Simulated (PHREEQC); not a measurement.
Part of a PHREEQC output (ion-association model, wateq4f.dat) (species under 1e-09 mol/kgw left out):

```
Initial solution 1.

-----------------------------Solution composition------------------------------

	Elements           Molality       Moles

	As(5)             3.200e-03   3.200e-03
	Cl                9.000e-05   9.000e-05
	N(5)              3.400e-03   3.400e-03
	Pb                1.700e-03   1.700e-03

----------------------------Description of solution----------------------------

                                       pH  =   2.659      Charge balance
                                       pe  =   4.000
                        Activity of water  =   1.000
                 Ionic strength (mol/kgw)  =   7.357e-03
                       Mass of water (kg)  =   1.000e+00
                 Total alkalinity (eq/kg)  =  -3.290e-03
                       Temperature (°C)  =  25.00
                  Electrical balance (eq)  =   1.194e-17
 Percent error, 100*(Cat-|An|)/(Cat+|An|)  =   0.00
                               Iterations  =  10
                                  Total H  = 1.110221e+02
                                  Total O  = 5.552922e+01

----------------------------Distribution of species----------------------------

                                               Log       Log       Log    mole V
   Species          Molality    Activity  Molality  Activity     Gamma  cm³/mol

   H+              2.377e-03   2.194e-03    -2.624    -2.659    -0.035      0.00
   H2O             5.551e+01   9.998e-01     1.744    -0.000     0.000     18.07
As(5)         3.200e-03
   H2AsO4-         2.287e-03   2.090e-03    -2.641    -2.680    -0.039     (0)
   H3AsO4          9.130e-04   9.146e-04    -3.040    -3.039     0.001     (0)
   HAsO4-2         9.453e-08   6.591e-08    -7.024    -7.181    -0.157     (0)
Cl            9.000e-05
   Cl-             8.609e-05   7.856e-05    -4.065    -4.105    -0.040     (0)
   PbCl+           3.913e-06   3.575e-06    -5.408    -5.447    -0.039     (0)
N(5)          3.400e-03
   NO3-            3.344e-03   3.047e-03    -2.476    -2.516    -0.040     (0)
   PbNO3+          5.638e-05   5.152e-05    -4.249    -4.288    -0.039     (0)
Pb            1.700e-03
   Pb+2            1.640e-03   1.143e-03    -2.785    -2.942    -0.157     (0)
   PbNO3+          5.638e-05   5.152e-05    -4.249    -4.288    -0.039     (0)
   PbCl+           3.913e-06   3.575e-06    -5.408    -5.447    -0.039     (0)
   PbOH+           1.112e-08   1.016e-08    -7.954    -7.993    -0.039     (0)

------------------------------Saturation indices-------------------------------

  Phase               SI** log IAP   log K(298 K,   1 atm)

  As2O5(cr)       -14.31     -6.08    8.23  As2O5
  Cotunnite        -6.38    -11.15   -4.77  PbCl2
  H2(g)           -13.32    -16.47   -3.15  H2
  H2O(g)           -1.51     -0.00    1.51  H2O
  Litharge        -10.34      2.38   12.72  PbO
  Massicot        -10.53      2.38   12.91  PbO
  Minium          -53.25     20.44   73.69  Pb3O4
  O2(g)           -56.55    -59.44   -2.89  O2
  Pb(OH)2          -5.77      2.38    8.15  Pb(OH)2
  Pb2O(OH)2       -21.45      4.75   26.20  PbO:Pb(OH)2
  Pb2O3           -42.97     18.07   61.04  Pb2O3
  Pb3(AsO4)2       -5.77    -41.17  -35.40  Pb3(AsO4)2
  PbMetal         -15.21    -10.94    4.27  Pb
  PbO:0.3H2O      -10.60      2.38   12.98  PbO:0.33H2O
  Plattnerite     -33.61     15.69   49.30  PbO2

**For a gas, SI = log10(fugacity). Fugacity = pressure * phi / 1 atm.
  For ideal gases, phi = 1.
```

Q: What share of the Pb does its main species hold, and what mean charge does dissolved Pb carry?

A: Pb+2 holds 96 % of the Pb; over all its species the charge per Pb is 1.96.

Precipitation was switched off in this run. Complexes and solids missing from the database can't appear. The database has no arsenate complexes of Pb. Rows of some solids may be left out of the saturation table. The pe isn't typed and stays at its default of 4, so the indices of metals, sulfur and redox gases mean little.
